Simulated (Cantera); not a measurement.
Cantera with NASA thermochemical tables; ideal gases at 1 bar, condensed phases pure. Values are per mole of reaction as written; species without (g) are pure solids or liquids, kept so even where they would boil at 1 bar.

Mg + N₂O(g) = MgO + N₂(g), with ΔH° = -682.8 kJ and ΔS° = -34.0 J/K at 300 K.

Problem. How far is the shortcut ΔG° ≈ ΔH°(300 K) − T·ΔS°(300 K) from the full temperature-dependent value at 1048, 1148, 1248, 1348, 1448, 1548, 1648 K?

Solution. 
```csv
T (K),shortcut (kJ),full (kJ),difference (kJ),difference in log10 K,condensed phases
1048,-647.2,-647.0,-0.2,0.01,"Mg(l), MgO(s)"
1148,-643.8,-642.7,-1.1,0.05,"Mg(l), MgO(s)"
1248,-640.4,-638.4,-2.0,0.09,"Mg(l), MgO(s)"
1348,-637.0,-634.0,-3.0,0.12,"Mg(l), MgO(s)"
1448,-633.6,-629.6,-4.0,0.15,"Mg(l), MgO(s)"
1548,-630.2,-625.2,-5.1,0.17,"Mg(l), MgO(s)"
1648,-626.8,-620.7,-6.2,0.20,"Mg(l), MgO(s)"
```
The shortcut ignores heat capacities and the phase changes listed.
